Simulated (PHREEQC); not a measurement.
# Hard or scaling water

Solution (20 °C): 0.0027 mol/kgw SrCl2, 0.18 mol/kgw Na2SO4 and 0.00054 mol/kgw KCl. Closed to the air; pH follows from the charge balance.

All values are PHREEQC results (ion-association model, phreeqc.dat), not measurements.

Give the saturation index SI = log(IAP/K) of Halite (NaCl), Celestite (SrSO4), before anything precipitates. Which could form?

Halite -4.62; Celestite +1.59. Supersaturated: Celestite.
